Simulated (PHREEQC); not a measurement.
Ultrapure water in contact with air or piping

Model water analysis in mg/L, 25 °C, pH 6.14, pe 1.3:

| constituent | mg/L |
|---|---|
| Na | 0.0463 |
| K | 0.319 |
| Ca | 0.162 |
| Mg | 0.381 |
| Cl | 0.867 |
| S(6) as SO4 | 0.25 |
| Alkalinity as HCO3 | 1.26 |
| Zn | 0.076 |
| F | 0.000304 |
| Ba | 0.00749 |
| Li | 0.00255 |

Valence states are taken as typed.

Computed with PHREEQC (ion-association model, wateq4f.dat).

Each row changes one thing in this solution. This is a speciation only: nothing precipitates in the calculation.

| case | CO2 (mol/kgw) | ZnOH+ (mol/kgw) | CO3-2 (mol/kgw) | HSO4- (mol/kgw) | MgOH+ (mol/kgw) | HF (mol/kgw) | SI of Barite (BaSO4) | SI of Zincite(c) (ZnO) |
|---|---|---|---|---|---|---|---|---|
| as made | 3.44e-5 | 1.70e-9 | 1.42e-9 | 1.77e-10 | 7.62e-11 | 1.72e-11 | -2.92 | -4.81 |
| Ba from 0.00749 to 0.00375 mg/L | 3.44e-5 | 1.70e-9 | 1.42e-9 | 1.77e-10 | 7.62e-11 | 1.72e-11 | -3.22 | -4.81 |
| temperature from 25 to 70 °C at the same typed pH | 3.08e-5 | 3.20e-8 | 2.24e-9 | 5.42e-10 | 2.59e-9 | 4.11e-11 | -3.33 | -2.73 |
| pH from 6.14 to 5.84 at the same alkalinity | 7.11e-5 | 8.52e-10 | 7.39e-10 | 3.53e-10 | 3.82e-11 | 3.42e-11 | -2.92 | -5.41 |

Complexes and solids missing from the database can't appear. Away from 25 °C the constants follow the database's enthalpies or fits; those with neither stay at their 25 °C values.
